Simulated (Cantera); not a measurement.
Source: NASA polynomial tables (part measured, part estimated), evaluated in Cantera. Values are per mole of reaction as written; species without (g) are pure solids or liquids, kept so even where they would boil at 1 bar.

**Question.** Between 300 and 1800 K, where is each reaction favourable under standard conditions?
- 4 SiCl2(g) + O2(g) + 4 N(g) ⇌ 8 Cl(g) + 2 Si2N2O
- Si2N2O + O(g) ⇌ 2 Si + 2 NO(g)

**Answer.** 
- 4 SiCl2(g) + O2(g) + 4 N(g) ⇌ 8 Cl(g) + 2 Si2N2O: ΔG° is -1982 kJ at 300 K and -1265 kJ at 1800 K; it stays negative (K > 1). ΔH° is -2045 kJ and ΔS° -433 J/K at 1800 K.
- Si2N2O + O(g) ⇌ 2 Si + 2 NO(g): ΔG° is 805 kJ at 300 K and 440 kJ at 1800 K; it stays positive (K < 1). ΔH° is 956 kJ and ΔS° 286 J/K at 1800 K.
